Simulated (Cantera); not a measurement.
**Reactions in the system Cu-F-O**

Cantera with NASA thermochemical tables; ideal gases at 1 bar, condensed phases pure. Values are per mole of reaction as written; species without (g) are pure solids or liquids, kept so even where they would boil at 1 bar.

Cu2O + F2(g) → CuF2(g) + CuO

```json
[
 {"T (K)": "300", "ΔH° (kJ)": "-252.3", "ΔS° (J/K)": "14.5", "ΔG° (kJ)": "-256.7", "log10 K": "44.69"},
 {"T (K)": "450", "ΔH° (kJ)": "-252.7", "ΔS° (J/K)": "13.4", "ΔG° (kJ)": "-258.7", "log10 K": "30.03"},
 {"T (K)": "550", "ΔH° (kJ)": "-253.0", "ΔS° (J/K)": "12.8", "ΔG° (kJ)": "-260.0", "log10 K": "24.70"},
 {"T (K)": "650", "ΔH° (kJ)": "-253.3", "ΔS° (J/K)": "12.3", "ΔG° (kJ)": "-261.3", "log10 K": "21.00"},
 {"T (K)": "750", "ΔH° (kJ)": "-253.7", "ΔS° (J/K)": "11.8", "ΔG° (kJ)": "-262.5", "log10 K": "18.28"},
 {"T (K)": "850", "ΔH° (kJ)": "-254.1", "ΔS° (J/K)": "11.2", "ΔG° (kJ)": "-263.7", "log10 K": "16.20"},
 {"T (K)": "950", "ΔH° (kJ)": "-254.7", "ΔS° (J/K)": "10.6", "ΔG° (kJ)": "-264.8", "log10 K": "14.56"},
 {"T (K)": "1050", "ΔH° (kJ)": "-255.3", "ΔS° (J/K)": "10.0", "ΔG° (kJ)": "-265.8", "log10 K": "13.22"},
 {"T (K)": "1150", "ΔH° (kJ)": "-256.1", "ΔS° (J/K)": "9.3", "ΔG° (kJ)": "-266.7", "log10 K": "12.12"}
]
```
